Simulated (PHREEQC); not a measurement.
A solution holds 0.017 mol H3AsO4, 0.00022 mol NaHCO3 and 0.29 mol CuSO4 per kg of water, at 20 °C. Closed to the air; pH follows from the charge balance.

The numbers come from PHREEQC with the ion-association model, wateq4f.dat.

Precipitation was switched off in this run.

**Question.** Predict the pH.

**Answer.** pH 2.57.

**Question.** In which forms is Cu present?

**Answer.** CuSO4 52 %, Cu+2 48 % of the Cu.

The database has no arsenate complexes of Cu.
